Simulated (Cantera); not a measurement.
Input: 1 mol Ti, 1.6 mol H₂O, 88 mol N₂, held at 1800 °C and 7.50 Torr.

Method: chemical equilibrium by Gibbs-energy minimisation in Cantera with the NASA 1993 tables (ideal gas, pure condensed phases). Mutual solubility and eutectic melting of coexisting phases are not modelled. Rates play no part.

```csv
species,before,after
N₂,0.980,0.982
H₂,0.0161,0.0179
H₂O,5.46e-5,5.50e-6
H,0.00334,1.48e-6
TiO,8.29e-5,<1e-9
TiO₂,1.65e-5,<1e-9
"Ti₂O₃(s), mol",0.201,0
"Ti₃O₅(l), mol",0.196,0
"TiN(s), mol",0,0.0403
"Ti₃O₅(s), mol",0,0.320
```
Gas species are given as mole fractions.

Question: What was changed between the two runs?
(A) temperature from 1800 °C to 1027 °C
(B) H₂O from 1.6 to 7.1 mol
(C) H₂O from 1.6 to 20 mol
(D) temperature from 1800 °C to 950 °C

Answer: A, temperature from 1800 °C to 1027 °C. TiN: taken at fixed stoichiometry
